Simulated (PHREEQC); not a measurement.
PHREEQC input (ion-association model, wateq4f.dat):

```
SOLUTION 1
  temp 20
  units mmol/kgw
  pH 7 charge
  N(5) 11
  Cl 4.6
  Ni 2.3
END
```

Output (species under 1e-12 mol/kgw left out):

```
Initial solution 1.

-----------------------------Solution composition------------------------------

	Elements           Molality       Moles

	Cl                4.600e-03   4.600e-03
	N(5)              1.100e-02   1.100e-02
	Ni                2.300e-03   2.300e-03

----------------------------Description of solution----------------------------

                                       pH  =   2.007      Charge balance
                                       pe  =   4.000
                        Activity of water  =   1.000
                 Ionic strength (mol/kgw)  =   1.787e-02
                       Mass of water (kg)  =   1.000e+00
                 Total alkalinity (eq/kg)  =  -1.100e-02
                       Temperature (°C)  =  20.00
                  Electrical balance (eq)  =   6.457e-11
 Percent error, 100*(Cat-|An|)/(Cat+|An|)  =   0.00
                               Iterations  =   9
                                  Total H  = 1.110234e+02
                                  Total O  = 5.553922e+01

----------------------------Distribution of species----------------------------

                                               Log       Log       Log    mole V
   Species          Molality    Activity  Molality  Activity     Gamma  cm³/mol

   H+              1.100e-02   9.838e-03    -1.959    -2.007    -0.048      0.00
   H2O             5.551e+01   9.995e-01     1.744    -0.000     0.000     18.05
Cl            4.600e-03
   Cl-             4.584e-03   4.008e-03    -2.339    -2.397    -0.058     (0)
   NiCl+           1.552e-05   1.361e-05    -4.809    -4.866    -0.057     (0)
   NiCl2           1.973e-07   1.981e-07    -6.705    -6.703     0.002     (0)
N(5)          1.100e-02
   NO3-            1.100e-02   9.586e-03    -1.959    -2.018    -0.060     (0)
Ni            2.300e-03
   Ni+2            2.284e-03   1.352e-03    -2.641    -2.869    -0.228     (0)
   NiCl+           1.552e-05   1.361e-05    -4.809    -4.866    -0.057     (0)
   NiCl2           1.973e-07   1.981e-07    -6.705    -6.703     0.002     (0)
   NiOH+           1.512e-11   1.326e-11   -10.820   -10.877    -0.057     (0)

------------------------------Saturation indices-------------------------------

  Phase               SI** log IAP   log K(293 K,   1 atm)

  Bunsenite       -11.60      1.15   12.75  NiO
  H2(g)           -12.01    -15.14   -3.13  H2
  H2O(g)           -1.64     -0.00    1.64  H2O
  Ni(OH)2          -9.27      1.14   10.42  Ni(OH)2
  O2(g)           -60.88    -63.74   -2.85  O2

**For a gas, SI = log10(fugacity). Fugacity = pressure * phi / 1 atm.
  For ideal gases, phi = 1.
```

Precipitation was switched off in this run. Species that the database lacks are ignored. Rows of some solids may be left out of the saturation table. The pe isn't typed and stays at its default of 4, so the indices of metals, sulfur and redox gases mean little.
